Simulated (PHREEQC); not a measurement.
0.48 g of hydrous ferric oxide (600 m²/g; 0.2 weak and 0.005 strong sites per Fe, Dzombak-Morel constants, diffuse double layer) in 1 kg of water with 0.001 mol/kgw of an inert sodium salt and 0.13 mmol/kgw CdCl2, 1.9 mmol/kgw CuSO4 and 0.038 mmol/kgw NaF, at 25 °C; the pH is set by adding NaOH or the inert anion's acid. Oxygen alone is held at its pressure in air (log pO2 = -0.68). CO2 from the air is kept out. Nothing may precipitate in this run.

Base run: PHREEQC, ion-association model, wateq4f.dat. Each further column changes one thing. The table gives Cu sorbed (%).

| pH | base | no electrostatic term (-no_edl) | background salt from 0.001 to 0.0001 mol/kgw | oxide from 0.48 to 2.4 g/kgw | 0.00017 mol/kgw NiCl2 added |
|---|---|---|---|---|---|
| 3 | 0.1 | 0.1 | 0.1 | 0.4 | 0.1 |
| 4 | 1.9 | 2.4 | 1.9 | 9.8 | 1.8 |
| 5 | 21.9 | 35.5 | 22.0 | 74.3 | 21.9 |
| 6 | 38.9 | 57.6 | 38.8 | 99.4 | 39.0 |
| 7 | 40.4 | 58.1 | 40.3 | 100.0 | 40.5 |
| 8 | 38.0 | 57.7 | 37.9 | 99.8 | 37.5 |
| 9 | 26.7 | 52.0 | 26.7 | 99.6 | 21.4 |
| 10 | 21.9 | 33.7 | 21.9 | 99.4 | 13.8 |
| 11 | 20.8 | 1.5 | 20.9 | 98.9 | 12.9 |

In at least one series the solution becomes supersaturated in solids that the run did not let form, among them Tenorite, Brochantite, Antlerite, Atacamite, Cd(OH)2. The database's constant for dissolved Cu(OH)2 is higher than later reviews accept. The oxide is taken as insoluble; below pH 4 it would dissolve.
